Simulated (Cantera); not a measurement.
Source: NASA polynomial tables (part measured, part estimated), evaluated in Cantera. Values are per mole of reaction as written; species without (g) are pure solids or liquids, kept so even where they would boil at 1 bar.

Cr2O3 + 2 NH3(g) → O3(g) + 3 H2(g) + 2 CrN

```tsv
T (K)	ΔH° (kJ)	ΔS° (J/K)	ΔG° (kJ)	log10 K
950	?	?	?	?
1150	?	?	?	?
1350	1155.7	278.2	780.1	-30.18
1550	?	?	?	?
1750	?	?	?	?
```

Task: Fill in the missing entries.

Result: 
- 950, ΔH° (kJ): 1152.1
- 950, ΔS° (J/K): 275.0
- 950, ΔG° (kJ): 890.9
- 950, log10 K: -48.98
- 1150, ΔH° (kJ): 1154.4
- 1150, ΔS° (J/K): 277.2
- 1150, ΔG° (kJ): 835.7
- 1150, log10 K: -37.96
- 1550, ΔH° (kJ): 1156.7
- 1550, ΔS° (J/K): 278.9
- 1550, ΔG° (kJ): 724.4
- 1550, log10 K: -24.41
- 1750, ΔH° (kJ): 1157.6
- 1750, ΔS° (J/K): 279.5
- 1750, ΔG° (kJ): 668.5
- 1750, log10 K: -19.95
